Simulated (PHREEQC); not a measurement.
PHREEQC input (ion-association model, wateq4f.dat):

```
SOLUTION 1
  temp 20
  units mol/kgw
  pH 7 charge
  F 0.62
  K 0.21
  Cl 0.022
  Na 0.022
END
```

Output (species under 1e-08 mol/kgw left out):

```
Initial solution 1.

-----------------------------Solution composition------------------------------

	Elements           Molality       Moles

	Cl                2.200e-02   2.200e-02
	F                 6.200e-01   6.200e-01
	K                 2.100e-01   2.100e-01
	Na                2.200e-02   2.200e-02

----------------------------Description of solution----------------------------

                                       pH  =   2.868      Charge balance
                                       pe  =   4.000
                        Activity of water  =   0.988
                 Ionic strength (mol/kgw)  =   2.329e-01
                       Mass of water (kg)  =   1.000e+00
                 Total alkalinity (eq/kg)  =  -4.100e-01
                       Temperature (°C)  =  20.00
                  Electrical balance (eq)  =  -2.583e-13
 Percent error, 100*(Cat-|An|)/(Cat+|An|)  =  -0.00
                               Iterations  =   8
                                  Total H  = 1.114224e+02
                                  Total O  = 5.550622e+01

----------------------------Distribution of species----------------------------

                                               Log       Log       Log    mole V
   Species          Molality    Activity  Molality  Activity     Gamma  cm³/mol

   H+              1.709e-03   1.355e-03    -2.767    -2.868    -0.101      0.00
   H2O             5.551e+01   9.879e-01     1.744    -0.005     0.000     18.05
Cl            2.200e-02
   Cl-             2.200e-02   1.545e-02    -1.658    -1.811    -0.154     (0)
F             6.200e-01
   HF              1.598e-01   1.686e-01    -0.796    -0.773     0.023     (0)
   F-              1.302e-01   9.066e-02    -0.885    -1.043    -0.157     (0)
   H2F2            8.388e-02   8.850e-02    -1.076    -1.053     0.023     (0)
   HF2-            8.075e-02   5.624e-02    -1.093    -1.250    -0.157     (0)
   NaF             7.744e-04   8.171e-04    -3.111    -3.088     0.023     (0)
K             2.100e-01
   K+              2.100e-01   1.474e-01    -0.678    -0.831    -0.154     (0)
Na            2.200e-02
   Na+             2.123e-02   1.566e-02    -1.673    -1.805    -0.132     (0)
   NaF             7.744e-04   8.171e-04    -3.111    -3.088     0.023     (0)

------------------------------Saturation indices-------------------------------

  Phase               SI** log IAP   log K(293 K,   1 atm)

  H2(g)           -13.74    -16.86   -3.13  H2
  H2O(g)           -1.65     -0.01    1.64  H2O
  Halite           -5.19     -3.62    1.57  NaCl
  O2(g)           -57.45    -60.30   -2.85  O2

**For a gas, SI = log10(fugacity). Fugacity = pressure * phi / 1 atm.
  For ideal gases, phi = 1.
```

No solid was allowed to form. wateq4f.dat counts part of the HF as a dimer, H2F2, which phreeqc.dat doesn't know; its constant is uncertain. Rows of some solids may be left out of the saturation table. The pe isn't typed and stays at its default of 4, so the indices of metals, sulfur and redox gases mean little.
